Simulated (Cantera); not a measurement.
Input: 1 mol SiC, 3.2 mol CO2, 5.4 mol N2, at 1.70 Pa.

Cantera equilibrium calculation (NASA polynomials, part measured and part estimated; ideal gas, pure solids and liquids). Candidate condensed phases: C, Si, SiC, SiO2, Si2N2O, Si3N4; 34 gas species. The tables hold silica as quartz up to 1696 K and as liquid above; real silica turns to tridymite and cristobalite and melts near 1996 K. Rates play no part. All values below are at 1277 °C.

Base state: N2 0.561, CO 0.413, CO2 0.0234, SiO 0.00258 (mole fractions); condensed: SiO2(β-quartz).

Q: What changes in the equilibrium state with this change: CO2 from 3.2 to 0.58 mol?

A: 
```
species               before     after
-------------------  -------  --------
N2                     0.561     0.823
CO                     0.413     0.133
SiO                  0.00258    0.0441
CO2                   0.0234   1.53e-9
Si                     <1e-9  0.000202
SiO2(β-quartz), mol    0.975         0
SiC(s), mol                0     0.709
```
